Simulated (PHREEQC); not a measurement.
PHREEQC input (ion-association model, phreeqc.dat):

```
SOLUTION 1
  temp 25
  units mol/kgw
  pH 7 charge
  B 0.1962
  F 0.0648
  Cu(2) 0.0081
  S(6) 0.14
END
```

Output:

```
Initial solution 1.

-----------------------------Solution composition------------------------------

	Elements           Molality       Moles

	B                 1.962e-01   1.962e-01
	Cu(2)             8.100e-03   8.100e-03
	F                 6.480e-02   6.480e-02
	S(6)              1.400e-01   1.400e-01

----------------------------Description of solution----------------------------

                                       pH  =   0.881      Charge balance
                                       pe  =   4.000
    Specific Conductance (µS/cm,  25°C)  = 52609
                        Density (g/cm³)  =   1.01167
                               Volume (L)  =   1.01500
                        Activity of water  =   0.991
                 Ionic strength (mol/kgw)  =   2.053e-01
                       Mass of water (kg)  =   1.000e+00
                 Total alkalinity (eq/kg)  =  -3.286e-01
                       Temperature (°C)  =  25.00
                  Electrical balance (eq)  =   2.529e-14
 Percent error, 100*(Cat-|An|)/(Cat+|An|)  =   0.00
                               Iterations  =  10
                                  Total H  = 1.118390e+02
                                  Total O  = 5.660949e+01

----------------------------Distribution of species----------------------------

                                               Log       Log       Log    mole V
   Species          Molality    Activity  Molality  Activity     Gamma  cm³/mol

   H+              1.652e-01   1.316e-01    -0.782    -0.881    -0.099      0.00
   OH-             1.082e-13   7.625e-14   -12.966   -13.118    -0.152     -3.49
   H2O             5.551e+01   9.913e-01     1.744    -0.004     0.000     18.07
B             1.962e-01
   H3BO3           1.803e-01   1.890e-01    -0.744    -0.723     0.021     39.23
   BF4-            1.402e-02   1.045e-02    -1.853    -1.981    -0.128     (0)
   BF3OH-          1.382e-03   1.030e-03    -2.860    -2.987    -0.128     (0)
   BF2(OH)2-       5.058e-04   3.770e-04    -3.296    -3.424    -0.128     (0)
   BF(OH)3-        1.895e-06   1.412e-06    -5.722    -5.850    -0.128     (0)
   H2BO3-          1.109e-09   8.266e-10    -8.955    -9.083    -0.128     (0)
Cu(2)         8.100e-03
   Cu+2            5.695e-03   1.850e-03    -2.245    -2.733    -0.488    -25.75
   CuSO4           2.404e-03   2.521e-03    -2.619    -2.598     0.021     13.09
   CuF+            8.476e-07   6.318e-07    -6.072    -6.199    -0.128     (0)
   CuOH+           1.945e-10   1.394e-10    -9.711    -9.856    -0.145     (0)
   Cu2(OH)2+2      2.754e-14   8.500e-15   -13.560   -14.071    -0.510     (0)
   Cu(OH)2         2.092e-15   2.194e-15   -14.679   -14.659     0.021     (0)
   Cu(OH)3-        1.336e-27   9.959e-28   -26.874   -27.002    -0.128     (0)
   Cu(OH)4-2       4.850e-39   1.497e-39   -38.314   -38.825    -0.510     (0)
F             6.480e-02
   BF4-            1.402e-02   1.045e-02    -1.853    -1.981    -0.128     (0)
   HF              3.533e-03   3.704e-03    -2.452    -2.431     0.021     12.50
   BF3OH-          1.382e-03   1.030e-03    -2.860    -2.987    -0.128     (0)
   BF2(OH)2-       5.058e-04   3.770e-04    -3.296    -3.424    -0.128     (0)
   F-              2.663e-05   1.877e-05    -4.575    -4.727    -0.152     -0.92
   BF(OH)3-        1.895e-06   1.412e-06    -5.722    -5.850    -0.128     (0)
   CuF+            8.476e-07   6.318e-07    -6.072    -6.199    -0.128     (0)
   HF2-            3.578e-07   2.667e-07    -6.446    -6.574    -0.128     22.46
H(0)          2.338e-13
   H2              1.169e-13   1.226e-13   -12.932   -12.912     0.021     28.61
O(0)          0.000e+00
   O2              0.000e+00   0.000e+00   -66.585   -66.564     0.021     30.40
S(6)          1.400e-01
   HSO4-           1.145e-01   8.538e-02    -0.941    -1.069    -0.128     40.66
   SO4-2           2.305e-02   6.674e-03    -1.637    -2.176    -0.538     16.10
   CuSO4           2.404e-03   2.521e-03    -2.619    -2.598     0.021     13.09

------------------------------Saturation indices-------------------------------

  Phase               SI** log IAP   log K(298 K,   1 atm)

  H2(g)            -9.81    -12.91   -3.10  H2
  H2O(g)           -1.51     -0.00    1.50  H2O
  O2(g)           -63.67    -66.56   -2.89  O2

**For a gas, SI = log10(fugacity). Fugacity = pressure * phi / 1 atm.
  For ideal gases, phi = 1.
```

Precipitation was switched off in this run. Complexes and solids missing from the database can't appear. Real BF4- forms and hydrolyses slowly; the run takes it at equilibrium. Rows of some solids may be left out of the saturation table. The pe isn't typed and stays at its default of 4, so the indices of metals, sulfur and redox gases mean little. The printed conductance leaves out ions that have no diffusion coefficient in the database.
